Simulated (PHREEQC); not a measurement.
Part of a PHREEQC output (ion-association model, wateq4f.dat) (species under 1e-09 mol/kgw left out):

```
Initial solution 1.

-----------------------------Solution composition------------------------------

	Elements           Molality       Moles

	Ca                6.300e-02   6.300e-02
	Cl                1.831e-01   1.831e-01
	Fe(3)             1.900e-02   1.900e-02
	Na                7.540e-04   7.540e-04
	P                 7.000e-04   7.000e-04

----------------------------Description of solution----------------------------

                                       pH  =   2.305      Charge balance
                                       pe  =   4.000
                        Activity of water  =   0.996
                 Ionic strength (mol/kgw)  =   2.704e-01
                       Mass of water (kg)  =   1.000e+00
                 Total alkalinity (eq/kg)  =  -3.800e-02
                       Temperature (°C)  =  25.00
                  Electrical balance (eq)  =  -3.768e-14
 Percent error, 100*(Cat-|An|)/(Cat+|An|)  =  -0.00
                               Iterations  =  12
                                  Total H  = 1.110264e+02
                                  Total O  = 5.551532e+01

----------------------------Distribution of species----------------------------

                                               Log       Log       Log    mole V
   Species          Molality    Activity  Molality  Activity     Gamma  cm³/mol

   H+              6.305e-03   4.956e-03    -2.200    -2.305    -0.105      0.00
   H2O             5.551e+01   9.956e-01     1.744    -0.002     0.000     18.07
Ca            6.300e-02
   Ca+2            6.300e-02   1.870e-02    -1.201    -1.728    -0.528     (0)
   CaH2PO4+        9.672e-07   7.040e-07    -6.014    -6.152    -0.138     (0)
Cl            1.831e-01
   Cl-             1.738e-01   1.197e-01    -0.760    -0.922    -0.162     (0)
   FeCl+2          6.656e-03   1.783e-03    -2.177    -2.749    -0.572     (0)
   FeCl2+          1.295e-03   9.531e-04    -2.888    -3.021    -0.133     (0)
   FeCl3           1.072e-05   1.141e-05    -4.970    -4.943     0.027     (0)
Fe(3)         1.900e-02
   FeCl+2          6.656e-03   1.783e-03    -2.177    -2.749    -0.572     (0)
   Fe+3            4.302e-03   4.932e-04    -2.366    -3.307    -0.941     (0)
   FeOH+2          2.388e-03   6.396e-04    -2.622    -3.194    -0.572     (0)
   Fe2(OH)2+4      1.484e-03   1.101e-05    -2.828    -4.958    -2.130     (0)
   FeCl2+          1.295e-03   9.531e-04    -2.888    -3.021    -0.133     (0)
   FeH2PO4+2       6.960e-04   1.953e-04    -3.157    -3.709    -0.552     (0)
   Fe3(OH)4+5      2.081e-04   9.785e-08    -3.682    -7.009    -3.328     (0)
   Fe(OH)2+        5.844e-05   4.254e-05    -4.233    -4.371    -0.138     (0)
   FeCl3           1.072e-05   1.141e-05    -4.970    -4.943     0.027     (0)
   FeHPO4+         3.352e-09   2.447e-09    -8.475    -8.611    -0.137     (0)
   Fe(OH)3         1.034e-09   1.101e-09    -8.985    -8.958     0.027     (0)
Na            7.540e-04
   Na+             7.540e-04   5.497e-04    -3.123    -3.260    -0.137     (0)
P             7.000e-04
   FeH2PO4+2       6.960e-04   1.953e-04    -3.157    -3.709    -0.552     (0)
   H2PO4-          2.022e-06   1.472e-06    -5.694    -5.832    -0.138     (0)
   H3PO4           1.009e-06   1.074e-06    -5.996    -5.969     0.027     (0)
   CaH2PO4+        9.672e-07   7.040e-07    -6.014    -6.152    -0.138     (0)
   FeHPO4+         3.352e-09   2.447e-09    -8.475    -8.611    -0.137     (0)

------------------------------Saturation indices-------------------------------

  Phase               SI** log IAP   log K(298 K,   1 atm)

  Fe(OH)2.7Cl.3     5.67      2.63   -3.04  Fe(OH)2.7Cl0.3
  Fe(OH)3(a)       -1.29      3.60    4.89  Fe(OH)3
  Goethite          4.60      3.60   -1.00  FeOOH
  H2(g)           -12.61    -15.76   -3.15  H2
  H2O(g)           -1.51     -0.00    1.51  H2O
  Halite           -5.76     -4.18    1.58  NaCl
  Hematite         11.22      7.21   -4.01  Fe2O3
  Hydroxyapatite  -28.21    -31.63   -3.42  Ca5(PO4)3OH
  Maghemite         0.82      7.21    6.39  Fe2O3
  O2(g)           -57.97    -60.86   -2.89  O2
  Portlandite     -19.92      2.88   22.80  Ca(OH)2
  Strengite         2.31    -24.09  -26.40  FePO4:2H2O

**For a gas, SI = log10(fugacity). Fugacity = pressure * phi / 1 atm.
  For ideal gases, phi = 1.
```

Problem. What share of the Fe does its main species hold, and what mean charge does dissolved Fe carry?

Solution. FeCl+2 holds 35 % of the Fe; over all its species the charge per Fe is 2.14.

No solid was allowed to form. Examples of supersaturated solids here: Strengite, Hematite (slow to form). Others may be too. H3PO4, which wateq4f.dat lacks, is added to it with the constant of phreeqc.dat. Rows of some solids may be left out of the saturation table. The pe isn't typed and stays at its default of 4, so the indices of metals, sulfur and redox gases mean little.
